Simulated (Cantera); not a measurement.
What does this Cantera script print?

```python
import numpy as np
import cantera as ct

gas = ct.Solution("gri30.yaml")
gas.TPX = 375, 101325, {'C3H8': 1, 'O2': 3.33, 'N2': 22.7, 'H2': 0.06}
inlet = ct.Reservoir(gas, clone=True)
gas.equilibrate("HP")  # start burning
reactor = ct.IdealGasConstPressureReactor(gas, energy="on", clone=False)
exhaust = ct.Reservoir(gas, clone=True)
tau = [0.15, 0.074, 0.038, 0.02, 0.01, 0.0051, 0.0026, 0.0013, 0.00069, 0.00035, 0.00018, 9.2e-05][0]
for a, b in ((inlet, reactor), (reactor, exhaust)):
    ct.MassFlowController(a, b, mdot=lambda t: reactor.mass / tau)
net = ct.ReactorNet([reactor])
show = ['C3H8', 'O2', 'C2H', 'CO2', 'CH2CO', 'H2O2']

rows = []
print(f"{'tau/s':>10s}{'T/K':>9s}" + "".join(f"{s:>11s}" for s in show))
for tau in [0.15, 0.074, 0.038, 0.02, 0.01, 0.0051, 0.0026, 0.0013, 0.00069, 0.00035, 0.00018, 9.2e-05]:
    net.initial_time = 0.0
    net.advance(30 * tau)
    before = gas.X
    net.advance(40 * tau)
    drift = np.max(np.abs(gas.X - before) / (gas.X + 1e-9))
    rows.append([gas.T, *gas[show].X, drift])
    print(f"{tau:10.3e}{gas.T:9.1f}" + "".join(f"{x:11.3e}" for x in gas[show].X))
```

Output:

```
     tau/s      T/K       C3H8         O2        C2H        CO2      CH2CO       H2O2
 1.500e-01   1535.1  1.525e-05  1.531e-03  2.061e-08  3.995e-02  6.469e-05  8.081e-09
 7.400e-02   1524.2  2.717e-05  2.320e-03  2.479e-08  3.819e-02  8.321e-05  1.402e-08
 3.800e-02   1508.2  4.783e-05  3.512e-03  2.686e-08  3.577e-02  1.071e-04  2.443e-08
 2.000e-02   1482.4  8.785e-05  5.505e-03  2.455e-08  3.233e-02  1.476e-04  4.609e-08
 1.000e-02   1406.7  2.524e-04  1.177e-02  9.662e-09  2.482e-02  3.143e-04  1.826e-07
 5.100e-03    375.0  3.691e-02  1.229e-01  3.129e-50  1.341e-15  4.166e-17  1.156e-18
 2.600e-03    375.0  3.691e-02  1.229e-01 -8.790e-57  2.150e-17  6.680e-19  1.854e-20
 1.300e-03    375.0  3.691e-02  1.229e-01  1.531e-59  1.387e-19  4.310e-21  1.196e-22
 6.900e-04    375.0  3.691e-02  1.229e-01 -1.335e-59  8.764e-21  2.722e-22  7.556e-24
 3.500e-04    375.0  3.691e-02  1.229e-01 -3.117e-62  5.536e-22  1.720e-23  4.773e-25
 1.800e-04    375.0  3.691e-02  1.229e-01 -3.919e-62  3.497e-23  1.086e-24  3.015e-26
 9.200e-05    375.0  3.691e-02  1.229e-01  1.680e-67  2.209e-24  6.861e-26  1.904e-27
```

Computed with Cantera and GRI-Mech 3.0 (53 species, 325 reactions). GRI-Mech 3.0 was tuned for natural gas; its chemistry of propane as a main component is partial and can be far from experiment.
